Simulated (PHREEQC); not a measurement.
A made-up water analysis in mg/kgw, 25 °C, pH 1.99, pe 10.9: Na 111; K 34.5; Ca 347; Mg 36.9; Cl 25.3; S(6) as SO4 2190; Br 1.63; B 0.163; Ba 2.75; Mn(2) 0.447; Li 0.185.

Valence states are taken as typed.

Equilibrium calculation in PHREEQC: ion-association model, wateq4f.dat.

```csv
quantity,before,after
ionic strength (mol/kgw),0.0500,0.0803
SO4-2 (mol/kgw),0.0121,0.0268
Ca+2 (mol/kgw),0.00555,0.00446
CaSO4 (mol/kgw),0.00290,0.00390
Mg+2 (mol/kgw),0.000932,0.000736
SI of Gypsum (CaSO4:2H2O),-0.25,-0.12
SI of Halite (NaCl),-7.23,-7.27
```

**Question.** What was changed between the two runs?
A) S(6) from 2190 to 4380 mg/kgw
B) all concentrations times 3 at the same typed pH
C) temperature from 25 to 20 °C at the same typed pH

**Answer.** A, S(6) from 2190 to 4380 mg/kgw

No solid was allowed to form. Some of these states are supersaturated (in Barite, for instance).
